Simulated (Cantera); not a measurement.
Mixture: 4.20 % C2H4, 14.3 % O2, 81.5 % N2, at 290000 Pa, adiabatic and at constant volume. Ignition delay is the time to a rise of 400 K.

Cantera simulation using GRI-Mech 3.0 (53 species, 325 reactions); the numbers are that mechanism's predictions, not measurements. GRI-Mech 3.0 was tuned for natural gas; its chemistry of ethylene as a main component is partial and can be far from experiment.

### Question
At T0 = 1475 K, what is the delay, and which 6 reactions control it most (d ln τ / d ln k, from doubling and halving each rate constant)?

### Answer
The delay is 18.1 µs.
```csv
reaction,d ln τ / d ln k,faster rate
C2H3 + O2 <=> CH2CHO + O,-0.54,shortens it
C2H4 + O <=> CH2CHO + H,-0.49,shortens it
H + O2 <=> O + OH,-0.46,shortens it
C2H4 + O <=> CH3 + HCO,0.40,lengthens it
C2H3 + O2 <=> CH2O + HCO,0.36,lengthens it
HCO + M <=> CO + H + M,-0.19,shortens it
```
